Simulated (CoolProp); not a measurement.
A single-stage vapour-compression cycle with the fluid: evaporating at 215.15 K (dew point), condensing at 266.15 K (bubble point), superheat 5 K, subcooling 2 K, compressor efficiency 0.65, no pressure losses. The same conditions are run with several fluids, on thermodynamics alone (safety and materials aside).

The numbers come from the reference Helmholtz-energy equation of state of each fluid (R134a: Tillner-Roth 1994; ethane: Bücker 2006; R143a: Lemmon and Jacobsen 2000; R1123: Akasaka 2020; isobutane: Bücker 2006; carbonyl sulfide: Lemmon 2006) in CoolProp.

| fluid | cooling COP | pressure ratio | discharge temperature (K) | refrigerating effect (kJ/kg) | volumetric capacity (kJ/m³) |
|---|---|---|---|---|---|
| R134a | 2.27 | 12.5 | 323.4 | 178 | 182 |
| ethane | 2.03 | 4.90 | 325.4 | 311 | 2290 |
| R143a | 2.21 | 8.38 | 315.2 | 171 | 478 |
| R1123 | 2.16 | [?] | 321.5 | 161 | 893 |
| isobutane | 2.30 | 11.6 | 309.9 | 305 | 102 |
| carbonyl sulfide | [?] | [?] | 390.1 | 258 | 600 |

Some entries are withheld; supply them.


- R1123, pressure ratio: 7.36
- carbonyl sulfide, cooling COP: 2.23
- carbonyl sulfide, pressure ratio: 7.56
